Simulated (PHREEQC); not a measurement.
**Brine with polishing slurry liquid (model solution)**

Solution A (24 mmol/kgw NaOH, 0.018 mmol/kgw Na2B4O7 and 0.15 mmol/kgw KBr) is mixed with solution B (0.0029 mol NH3 and 4.7e-06 mol H4SiO4 per kg of water) at 53 °C; shares are by mass of water, 1 kg in all. O2 is buffered at 0.21 atm. The system is closed to CO2. Nothing may precipitate in this run.

Computed with PHREEQC (ion-association model, wateq4f.dat).

| share of solution B | pH | H3SiO4- (mol/kgw) | H4SiO4 (mol/kgw) |
|---|---|---|---|
| 0 | 11.51 | 0 | 0 |
| 0.1 | 11.47 | 4.08e-7 | 3.56e-9 |
| 0.2 | 11.42 | 8.28e-7 | 8.14e-9 |
| 0.3 | 11.36 | 1.26e-6 | 1.41e-8 |
| 0.4 | 11.30 | 1.70e-6 | 2.23e-8 |
| 0.5 | 11.23 | 2.15e-6 | 3.39e-8 |
| 0.6 | 11.13 | 2.61e-6 | 5.14e-8 |
| 0.7 | 11.02 | 3.08e-6 | 8.07e-8 |
| 0.8 | 10.85 | 3.52e-6 | 1.38e-7 |
| 0.9 | 10.56 | 3.87e-6 | 3.03e-7 |
| 1 | 9.54 | 2.55e-6 | 2.15e-6 |

Species that the database lacks are ignored. Constants without temperature data keep their 25 °C values here.
